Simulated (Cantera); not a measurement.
**TEOS + N₂O + H₂ (silicon oxide and oxynitride deposition)**

Charge: 1 mol TEOS, 0.71 mol N₂O, 17 mol H₂.

These are equilibrium values from Cantera (NASA tables, ideal gas, pure condensed phases), not measurements of a reactor. Candidate condensed phases: C, C₆H₆, C₇H₈, C₈H₁₈, H₂O, Si, SiC, SiO₂, Si₂N₂O, Si₃N₄; 151 gas species. The feed counts by its element totals alone. Mutual solubility and eutectic melting of coexisting phases are not modelled. The tables hold silica as quartz up to 1696 K and as liquid above; real silica turns to tridymite and cristobalite and melts near 1996 K. Rates play no part.

Problem. Map the stable condensed phases over T = 1475, 1525, 1575, 1625, 1675, 1725, 1775, 1825, 1875, 1925, 1975, 2025 K and P in Pa = 5, 21, 85, 350, 1400, 5900, 24000, 100000.

Solution. 
```
T in K \ P in Pa
              5     21     85    350   1400   5900  24000 100000
   2025       A      B      B      B      B      B      B      B
   1975       A      B      B      B      B      B      B      B
   1925       B      B      B      B      B      B      B      B
   1875       B      B      B      B      B      B      B      B
   1825       B      B      B      B      B      B      B      B
   1775       B      B      B      B      B      B      B      B
   1725       B      B      B      B      B      B      B      B
   1675       B      B      B      B      B      B      B      C
   1625       B      B      B      B      B      B      D      C
   1575       B      B      B      B      B      B      C      C
   1525       B      B      B      B      B      D      C      E
   1475       B      B      B      B      B      C      C      E
```
A: C; B: C + SiC; C: C + Si₂N₂O; D: C + SiC + Si₂N₂O; E: C + SiO₂ + Si₂N₂O.
